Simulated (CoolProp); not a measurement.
A simple Rankine cycle with diethyl ether: condensing at 324.15 K, boiler at 0.501 MPa, turbine inlet 363.8 K, turbine efficiency 0.9, pump efficiency 0.8, no recuperator. Each further row changes one setting.

Model: reference Helmholtz-energy equation of state, Thol 2014, in CoolProp.

```csv
case,thermal efficiency (%),net work (kJ/kg),heat in (kJ/kg),turbine exit temperature (K),volume ratio over the turbine
as stated,8.2,33.0,403,[?],2.87
turbine inlet 383.8 K,[?],35.7,444,359.1,[?]
condensing temperature 316.15 K,[?],41.2,422,332.8,[?]
boiler pressure 0.351 MPa,5.5,[?],[?],347.8,1.98
turbine efficiency 0.8,7.3,[?],403,340.5,2.90
```

Q: Complete the blanks.

A: 
- as stated, turbine exit temperature (K): 338.4
- turbine inlet 383.8 K, thermal efficiency (%): 8.0
- turbine inlet 383.8 K, volume ratio over the turbine: 2.84
- condensing temperature 316.15 K, thermal efficiency (%): 9.8
- condensing temperature 316.15 K, volume ratio over the turbine: 3.70
- boiler pressure 0.351 MPa, net work (kJ/kg): 22.7
- boiler pressure 0.351 MPa, heat in (kJ/kg): 410
- turbine efficiency 0.8, net work (kJ/kg): 29.3
